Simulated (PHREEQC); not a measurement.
Part of a PHREEQC output (ion-association model, wateq4f.dat) (species under 1e-09 mol/kgw left out):

```
Initial solution 1.

-----------------------------Solution composition------------------------------

	Elements           Molality       Moles

	Cd                1.100e-02   1.100e-02
	F                 1.300e-03   1.300e-03
	I                 2.220e-01   2.220e-01
	K                 1.300e-03   1.300e-03
	Li                2.000e-01   2.000e-01

----------------------------Description of solution----------------------------

                                       pH  =   7.086      Charge balance
                                       pe  =   4.000
                        Activity of water  =   0.993
                 Ionic strength (mol/kgw)  =   2.050e-01
                       Mass of water (kg)  =   1.000e+00
                 Total alkalinity (eq/kg)  =   2.338e-17
                       Temperature (°C)  =  20.00
                  Electrical balance (eq)  =   6.123e-13
 Percent error, 100*(Cat-|An|)/(Cat+|An|)  =   0.00
                               Iterations  =   8
                                  Total H  = 1.110124e+02
                                  Total O  = 5.550622e+01

----------------------------Distribution of species----------------------------

                                               Log       Log       Log    mole V
   Species          Molality    Activity  Molality  Activity     Gamma  cm³/mol

   OH-             1.163e-07   8.220e-08    -6.934    -7.085    -0.151     (0)
   H+              1.028e-07   8.200e-08    -6.988    -7.086    -0.098      0.00
   H2O             5.551e+01   9.929e-01     1.744    -0.003     0.000     18.05
Cd            1.100e-02
   CdI2            7.878e-03   8.259e-03    -2.104    -2.083     0.021     (0)
   CdI+            2.826e-03   2.112e-03    -2.549    -2.675    -0.127     (0)
   Cd+2            2.946e-04   9.187e-05    -3.531    -4.037    -0.506     (0)
   CdF+            1.420e-06   1.061e-06    -5.848    -5.974    -0.127     (0)
   CdOH+           8.492e-08   6.345e-08    -7.071    -7.198    -0.127     (0)
   CdF2            2.334e-09   2.447e-09    -8.632    -8.611     0.021     (0)
F             1.300e-03
   F-              1.298e-03   9.177e-04    -2.887    -3.037    -0.151     (0)
   CdF+            1.420e-06   1.061e-06    -5.848    -5.974    -0.127     (0)
   HF              9.849e-08   1.032e-07    -7.007    -6.986     0.021     (0)
   CdF2            2.334e-09   2.447e-09    -8.632    -8.611     0.021     (0)
I             2.220e-01
   I-              2.034e-01   1.520e-01    -0.692    -0.818    -0.127     (0)
   CdI2            7.878e-03   8.259e-03    -2.104    -2.083     0.021     (0)
   CdI+            2.826e-03   2.112e-03    -2.549    -2.675    -0.127     (0)
K             1.300e-03
   K+              1.300e-03   9.253e-04    -2.886    -3.034    -0.148     (0)
Li            2.000e-01
   Li+             2.000e-01   1.513e-01    -0.699    -0.820    -0.121     (0)

------------------------------Saturation indices-------------------------------

  Phase               SI** log IAP   log K(293 K,   1 atm)

  Cd(gamma)       -25.85    -12.04   13.82  Cd
  Cd(OH)2          -3.52     10.13   13.65  Cd(OH)2
  Cd(OH)2(a)       -3.86     10.13   13.99  Cd(OH)2
  CdF2             -7.25    -10.11   -2.86  CdF2
  CdI2             -2.01     -5.67   -3.66  CdI2
  CdMetal         -25.75    -12.04   13.72  Cd
  H2(g)           -22.17    -25.30   -3.13  H2
  H2O(g)           -1.64     -0.00    1.64  H2O
  Monteponite      -3.95     10.13   14.08  CdO
  O2(g)           -40.57    -43.43   -2.85  O2

**For a gas, SI = log10(fugacity). Fugacity = pressure * phi / 1 atm.
  For ideal gases, phi = 1.
```

What share of the Cd does its main species hold, and what mean charge does dissolved Cd carry?

CdI2 holds 72 % of the Cd; over all its species the charge per Cd is 0.31.

This is a speciation only: nothing precipitates in the calculation. Species that the database lacks are ignored. Rows of some solids may be left out of the saturation table. The pe isn't typed and stays at its default of 4, so the indices of metals, sulfur and redox gases mean little.
